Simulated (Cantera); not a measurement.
**Stirred combustor or abatement burner**

A perfectly stirred reactor is fed with 4.49 % C₂H₄, 20.1 % O₂, 75.4 % N₂, equivalence ratio 0.67, at 500000 Pa; it is adiabatic with a 750 K inlet, and is followed from long to short residence time, starting on the burning branch (τ in s: 0.068, 0.023, 0.0077, 0.0026, 0.00087, 0.00029, 9.8e-05, 3.3e-05, 1.1e-05, 3.7e-06).

Detailed kinetics in Cantera: GRI-Mech 3.0 (53 species, 325 reactions). GRI-Mech 3.0 was tuned for natural gas; its chemistry of ethylene as a main component is partial and can be far from experiment.

| τ (s) | T (K) | x C₂H₄ | x O₂ | x CH₂O | x CH₃ | x CH₂ |
|---|---|---|---|---|---|---|
| 0.068 | 2277 | 4.69e-7 | 0.0641 | 4.17e-8 | 4.51e-8 | 8.78e-9 |
| 0.023 | 2279 | 1.32e-6 | 0.0650 | 1.20e-7 | 1.29e-7 | 2.56e-8 |
| 0.0077 | 2276 | 3.59e-6 | 0.0658 | 3.37e-7 | 3.64e-7 | 7.43e-8 |
| 0.0026 | 2265 | 8.87e-6 | 0.0664 | 8.84e-7 | 9.57e-7 | 2.05e-7 |
| 0.00087 | 2240 | 1.97e-5 | 0.0673 | 2.15e-6 | 2.32e-6 | 5.30e-7 |
| 0.00029 | 2192 | 4.11e-5 | 0.0688 | 5.02e-6 | 5.31e-6 | 1.27e-6 |
| 9.8e-5 | 2118 | 8.71e-5 | 0.0714 | 1.17e-5 | 1.20e-5 | 2.86e-6 |
| 3.3e-5 | 2012 | 0.000210 | 0.0762 | 2.93e-5 | 2.90e-5 | 6.48e-6 |
| 1.1e-5 | 1853 | 0.000741 | 0.0875 | 9.74e-5 | 9.19e-5 | 1.64e-5 |
| 3.7e-6 | 750 | 0.0449 | 0.201 | <1e-12 | <1e-12 | <1e-12 |
x: mole fraction; the columns are a selection and need not sum to one.
